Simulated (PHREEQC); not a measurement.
Part of a PHREEQC output (ion-association model, phreeqc.dat) (species under 1e-09 mol/kgw left out):

```
Initial solution 1.

-----------------------------Solution composition------------------------------

	Elements           Molality       Moles

	Cl                2.600e-04   2.600e-04
	Li                2.600e-04   2.600e-04
	Na                2.010e-01   2.010e-01
	S(6)              1.500e-01   1.500e-01

----------------------------Description of solution----------------------------

                                       pH  =   1.667      Charge balance
                                       pe  =   4.000
    Specific Conductance (µS/cm,  45°C)  = 34450
                        Density (g/cm³)  =   1.00480
                               Volume (L)  =   1.01427
                        Activity of water  =   0.994
                 Ionic strength (mol/kgw)  =   2.750e-01
                       Mass of water (kg)  =   1.000e+00
                 Total alkalinity (eq/kg)  =  -9.900e-02
                       Temperature (°C)  =  45.00
                  Electrical balance (eq)  =  -2.004e-14
 Percent error, 100*(Cat-|An|)/(Cat+|An|)  =  -0.00
                               Iterations  =   9
                                  Total H  = 1.111114e+02
                                  Total O  = 5.610622e+01

----------------------------Distribution of species----------------------------

                                               Log       Log       Log    mole V
   Species          Molality    Activity  Molality  Activity     Gamma  cm³/mol

   H+              2.765e-02   2.155e-02    -1.558    -1.667    -0.108      0.00
   H2O             5.551e+01   9.938e-01     1.744    -0.003     0.000     18.19
Cl            2.600e-04
   Cl-             2.600e-04   1.776e-04    -3.585    -3.750    -0.165     18.81
Li            2.600e-04
   Li+             2.431e-04   1.778e-04    -3.614    -3.750    -0.136     -1.35
   LiSO4-          1.693e-05   1.203e-05    -4.771    -4.920    -0.148     (0)
Na            2.010e-01
   Na+             1.847e-01   1.339e-01    -0.733    -0.873    -0.140     -0.09
   NaSO4-          1.628e-02   1.171e-02    -1.788    -1.931    -0.143     17.58
S(6)          1.500e-01
   HSO4-           7.135e-02   5.188e-02    -1.147    -1.285    -0.138     41.68
   SO4-2           6.235e-02   1.550e-02    -1.205    -1.810    -0.605     18.21
   NaSO4-          1.628e-02   1.171e-02    -1.788    -1.931    -0.143     17.58
   LiSO4-          1.693e-05   1.203e-05    -4.771    -4.920    -0.148     (0)

------------------------------Saturation indices-------------------------------

  Phase               SI** log IAP   log K(318 K,   1 atm)

  H2(g)           -11.43    -14.56   -3.13  H2
  H2O(g)           -1.03     -0.00    1.03  H2O
  Halite           -6.21     -4.62    1.59  NaCl
  O2(g)           -54.20    -57.21   -3.01  O2

**For a gas, SI = log10(fugacity). Fugacity = pressure * phi / 1 atm.
  For ideal gases, phi = 1.
```

Problem. What share of the S does its main species hold, and what mean charge does dissolved S carry?

Solution. HSO4- holds 48 % of the S; over all its species the charge per S is -1.42.

Precipitation was switched off in this run. At this temperature some constants are extrapolated from 25 °C, and those without enthalpy data are left unchanged. Rows of some solids may be left out of the saturation table. The pe isn't typed and stays at its default of 4, so the indices of metals, sulfur and redox gases mean little. Solids whose constants lack an enthalpy keep their 25 °C log K in the table.
